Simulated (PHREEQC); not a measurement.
0.1 mol of Rhodochrosite (MnCO3) is brought to equilibrium with 1 kg of water, with rising amounts of Cs2SO4, at 20 °C. The system is closed to oxygen. No CO2 enters from the air. Solids allowed: Rhodochrosite, Pyrochroite. Others were left out.

Computed with PHREEQC (ion-association model, wateq4f.dat).

```csv
Cs2SO4 added (mol),pH,dissolved Mn (mol/kgw),dissolved C (mol/kgw),MnSO4 (mol/kgw),CO3-2 (mol/kgw)
0,9.19,1.22e-5,1.22e-5,0,7.22e-7
0.00833,9.29,1.83e-5,1.83e-5,5.17e-6,1.97e-6
0.0167,9.32,2.09e-5,2.09e-5,7.49e-6,2.69e-6
0.025,9.33,2.28e-5,2.28e-5,9.11e-6,3.27e-6
0.0333,9.35,2.43e-5,2.43e-5,1.04e-5,3.77e-6
0.0417,9.35,2.56e-5,2.56e-5,1.15e-5,4.23e-6
0.05,9.36,2.67e-5,2.67e-5,1.24e-5,4.64e-6
0.0583,9.37,2.78e-5,2.78e-5,1.32e-5,5.02e-6
0.0667,9.37,2.87e-5,2.87e-5,1.39e-5,5.38e-6
0.075,9.38,2.95e-5,2.95e-5,1.46e-5,5.72e-6
0.0833,9.38,3.03e-5,3.03e-5,1.52e-5,6.03e-6
0.0917,9.38,3.10e-5,3.10e-5,1.58e-5,6.33e-6
0.1,9.39,3.17e-5,3.17e-5,1.63e-5,6.62e-6
```

Complexes and solids missing from the database can't appear.
